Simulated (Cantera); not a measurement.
# Premixed flame

A freely propagating, adiabatic, planar premixed flame of C₂H₄ : O₂ : N₂ = 1 : 2.73 : 8.18 (molar parts), equivalence ratio 1.1, unburnt at 475 K and 0.630 bar; mixture-averaged transport, grid criteria slope 0.08 and curve 0.16, no radiation.

Detailed kinetics in Cantera: GRI-Mech 3.0 (53 species, 325 reactions). GRI-Mech 3.0 was tuned for natural gas; its chemistry of ethylene as a main component is partial and can be far from experiment. Burning velocities carry a grid error of a few per cent, more on coarse grids.

```json
[
 {"z (mm)": "-0.896", "T (K)": "475", "u (m/s)": "2.47", "x C₂H₄": "0.0839", "x O₂": "0.229", "x HCO": "<1e-8", "x CH₄": "1.93e-8", "x C₂H": "<1e-8", "x C₂H₂": "<1e-8"},
 {"z (mm)": "-0.597", "T (K)": "475", "u (m/s)": "2.48", "x C₂H₄": "0.0839", "x O₂": "0.229", "x HCO": "<1e-8", "x CH₄": "4.03e-7", "x C₂H": "<1e-8", "x C₂H₂": "3.29e-8"},
 {"z (mm)": "-0.448", "T (K)": "476", "u (m/s)": "2.48", "x C₂H₄": "0.0838", "x O₂": "0.229", "x HCO": "<1e-8", "x CH₄": "3.13e-6", "x C₂H": "<1e-8", "x C₂H₂": "3.61e-7"},
 {"z (mm)": "-0.299", "T (K)": "486", "u (m/s)": "2.55", "x C₂H₄": "0.0832", "x O₂": "0.227", "x HCO": "1.23e-8", "x CH₄": "3.38e-5", "x C₂H": "<1e-8", "x C₂H₂": "6.07e-6"},
 {"z (mm)": "-0.149", "T (K)": "776", "u (m/s)": "4.15", "x C₂H₄": "0.0717", "x O₂": "0.203", "x HCO": "8.35e-6", "x CH₄": "0.000866", "x C₂H": "<1e-8", "x C₂H₂": "0.000431"},
 {"z (mm)": "-0.0747", "T (K)": "1266", "u (m/s)": "6.95", "x C₂H₄": "0.0449", "x O₂": "0.156", "x HCO": "0.000137", "x CH₄": "0.00164", "x C₂H": "2.35e-7", "x C₂H₂": "0.00214"},
 {"z (mm)": "0", "T (K)": "1732", "u (m/s)": "9.74", "x C₂H₄": "0.0145", "x O₂": "0.102", "x HCO": "0.000248", "x CH₄": "0.00112", "x C₂H": "9.31e-6", "x C₂H₂": "0.00433"},
 {"z (mm)": "0.0747", "T (K)": "2011", "u (m/s)": "11.5", "x C₂H₄": "0.00194", "x O₂": "0.0647", "x HCO": "0.000141", "x CH₄": "0.000345", "x C₂H": "2.01e-5", "x C₂H₂": "0.00225"},
 {"z (mm)": "0.149", "T (K)": "2112", "u (m/s)": "12.1", "x C₂H₄": "0.000116", "x O₂": "0.0448", "x HCO": "3.58e-5", "x CH₄": "5.77e-5", "x C₂H": "5.63e-6", "x C₂H₂": "0.000332"},
 {"z (mm)": "0.299", "T (K)": "2154", "u (m/s)": "12.2", "x C₂H₄": "1.59e-7", "x O₂": "0.0312", "x HCO": "5.38e-7", "x CH₄": "6.70e-7", "x C₂H": "3.35e-8", "x C₂H₂": "1.35e-6"},
 {"z (mm)": "0.597", "T (K)": "2191", "u (m/s)": "12.4", "x C₂H₄": "<1e-8", "x O₂": "0.0257", "x HCO": "1.31e-7", "x CH₄": "<1e-8", "x C₂H": "<1e-8", "x C₂H₂": "<1e-8"},
 {"z (mm)": "1.19", "T (K)": "2237", "u (m/s)": "12.6", "x C₂H₄": "<1e-8", "x O₂": "0.0235", "x HCO": "1.12e-7", "x CH₄": "<1e-8", "x C₂H": "<1e-8", "x C₂H₂": "<1e-8"},
 {"z (mm)": "2.39", "T (K)": "2302", "u (m/s)": "12.9", "x C₂H₄": "<1e-8", "x O₂": "0.0218", "x HCO": "8.92e-8", "x CH₄": "<1e-8", "x C₂H": "<1e-8", "x C₂H₂": "<1e-8"}
]
```
x: mole fraction of selected species; z is measured from the peak of heat release.

```yaml
laminar_burning_velocity: 247 cm/s
thermal_thickness: 0.299 mm
peak x(HCO): 0.000251
peak x(CH₄): 0.00164
peak x(C₂H): 2.09e-5
peak x(C₂H₂): 0.00433
```
